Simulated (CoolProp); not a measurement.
The fluid at 408.79 K and 10.8 MPa flows at 0.6 m/s in a round tube of 12.7 mm bore and 45 µm roughness, fully developed (64/Re and Nu = 3.66 if laminar; Colebrook and Gnielinski if turbulent). The same conditions are run with several fluids, on thermodynamics alone (safety and materials aside).

The numbers come from the reference Helmholtz-energy equation of state of each fluid (o-xylene: Zhou 2012; n-octane: Beckmüller 2019; R11: Jacobsen 1992; n-butane: Bücker 2006; n-dodecane: Lemmon 2004) in CoolProp.

### Question
Rank o-xylene, n-octane, R11, n-butane, n-dodecane by Reynolds number, highest first.

### Answer
R11 (47600), n-butane (47300), n-octane (22100), o-xylene (20600), n-dodecane (12100)

```tsv
fluid	Darcy friction factor	pressure drop (Pa/m)	heat-transfer coefficient (W/(m² K))	mass flow (kg/h)
o-xylene	0.0322	362	1390	217
n-octane	0.0319	281	1380	170
R11	0.0298	520	1430	337
n-butane	0.0298	193	1720	125
n-dodecane	0.0347	333	1080	185
```

Transport values come from each fluid's own correlations; those of R11 are estimates that may be off by 10 % or more.
